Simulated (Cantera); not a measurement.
Reactions in the system N-O-Ti

Source: NASA polynomial tables (part measured, part estimated), evaluated in Cantera. Values are per mole of reaction as written; species without (g) are pure solids or liquids, kept so even where they would boil at 1 bar. TiN: taken at fixed stoichiometry.

6 TiN + 5 NO₂(g) ⇌ 2 Ti₃O₅ + 11 N(g)

```csv
T (K),ΔH° (kJ),ΔS° (J/K),ΔG° (kJ),log10 K
300,2136.3,563.6,1967.2,-342.51
1023,2226.9,741.0,1468.8,-74.99
1073,2230.4,744.4,1431.6,-69.69
1123,2233.9,747.6,1394.3,-64.85
1173,2237.5,750.7,1356.9,-60.42
1223,2241.1,753.8,1319.3,-56.35
```
